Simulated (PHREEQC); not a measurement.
A solution holds 0.17 mol CdCl2 and 0.0046 mol H3BO3 per kg of water, at 25 °C. It is in equilibrium with CO2 at log p = -3.4 (atm). Otherwise closed; pH follows from the charge balance.

Computed with PHREEQC (ion-association model, wateq4f.dat).

Give the saturation index SI = log(IAP/K) of Otavite (CdCO3), Cd(OH)2 (Cd(OH)2), CdOHCl (CdOHCl), before anything precipitates. Which could form?

Otavite -1.14; Cd(OH)2 -5.34; CdOHCl -1.38. All of them are undersaturated. (pH 5.21.)
